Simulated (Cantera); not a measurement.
Input: 1 mol CHF3, 0.14 mol H2, held at 1925 K and 7.50 Torr.

Method: chemical equilibrium by Gibbs-energy minimisation in Cantera with the NASA 1993 tables (ideal gas, pure condensed phases). Gases not in the tables: C2F6 and larger saturated fluorocarbons. The numbers say what is thermodynamically allowed, not how fast it happens.

| species | before | after |
|---|---|---|
| HF | 0.731 | 0.748 |
| CF4 | 0.227 | 0.251 |
| CF2 | 0.0279 | 0.000142 |
| F | 0.0117 | 2.77e-5 |
| CF | 3.70e-5 | 3.57e-9 |
| CF3 | 0.00178 | 2.52e-5 |
| C(graphite), mol | 0.550 | 0.570 |
Gas species are given as mole fractions.

**Question.** Which change was made?
A. temperature from 1925 K to 1473 K
B. pressure from 7.50 Torr to 480 Torr
C. pressure from 7.50 Torr to 18.0 Torr
D. CHF3 replaced by CH2F2

**Answer.** A, temperature from 1925 K to 1473 K
